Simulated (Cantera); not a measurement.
Cantera run:

```python
import numpy as np
import cantera as ct

gas_names = [...]  # 93 gases of nasa_gas.yaml made of C, H, N, Ti
cond_names = """
    C(gr) C6H6(L) C7H8(L) C8H18(L),n-octa Ti(a) Ti(b) Ti(L) TiC(s) TiC(L) TiN(s) TiN(L)
""".split()


# ... load() reads the species with a 1 bar reference pressure and builds the phases ...
atoms = {
    'Ti(NMe2)4': {'Ti': 1, 'C': 8, 'H': 24, 'N': 4},
    'CH4': {'C': 1, 'H': 4},
    'N2': {'N': 2},
}
top_T = {'C(gr)': 4500}  # K; cautious upper limits of use, not melting points


# ... equilibrate(T, P, feed) seeds the gas with the atoms and calls Mixture.equilibrate('TP', solver="vcs", rtol=1e-11, max_steps=5000) ...
results = []
feed = {'Ti(NMe2)4': 1, 'CH4': 0.14, 'N2': 31}  # mol
P = 130  # Pa
for T in [1000, 1100, 1200, 1300, 1400, 1500, 1600, 1700, 1800, 1900, 2000, 2100]:
    mix = equilibrate(T, P, feed)
    results.append((T, P, feed, dict(zip(mix.species_names, mix.species_moles))))

top = {s: max(r[3][s] / sum(r[3][g] for g in gas_names) for r in results) for s in gas_names}
cols = sorted((s for s in top if top[s] > 0.001), key=lambda s: -top[s])[:9]
seen = [c for c in cond_names if any(r[3].get(c, 0) > 1e-12 for r in results)]
print("log10 of partial pressures in bar; condensed amounts in mol")
print(f"{'T/K':>10s}" + "".join(f"{s[:9]:>10s}" for s in cols + seen))
for T, P, feed, n in results:
    ng = sum(n[g] for g in gas_names)
    print(f"{T:10.4g}" + "".join(f"{np.log10(max(n[s] / ng * P / 1e5, 1e-99)):10.3f}" for s in cols)
          + "".join(f"{n.get(c, 0):10.4g}" for c in seen))
```

It prints:

```
log10 of partial pressures in bar; condensed amounts in mol
       T/K        N2        H2         H       HCN     C(gr)    TiC(s)    TiN(s)
      1000    -3.025    -3.448   -10.368    -8.522     8.139         0         1
      1100    -3.025    -3.448    -9.311    -7.890     8.139         0         1
      1200    -3.025    -3.448    -8.429    -7.364     8.138         0         1
      1300    -3.025    -3.448    -7.680    -6.921     8.136         0         1
      1400    -3.024    -3.453    -7.040    -6.543      7.13         1         0
      1500    -3.024    -3.453    -6.481    -6.214     7.118         1         0
      1600    -3.024    -3.454    -5.992    -5.928     7.097         1         0
      1700    -3.024    -3.456    -5.560    -5.677     7.063         1         0
      1800    -3.025    -3.460    -5.176    -5.455     7.008         1         0
      1900    -3.027    -3.468    -4.835    -5.259     6.929         1         0
      2000    -3.030    -3.482    -4.530    -5.088     6.817         1         0
      2100    -3.036    -3.507    -4.260    -4.940     6.669    0.9998         0
```

Equilibrium computed with Cantera from the NASA thermochemical tables; the gas is ideal and each condensed phase is pure. The feed counts by its element totals alone. TiN, TiC: taken at fixed stoichiometry. Condensed phases not in the tables: solid solutions among these carbides, nitrides and lower oxides.
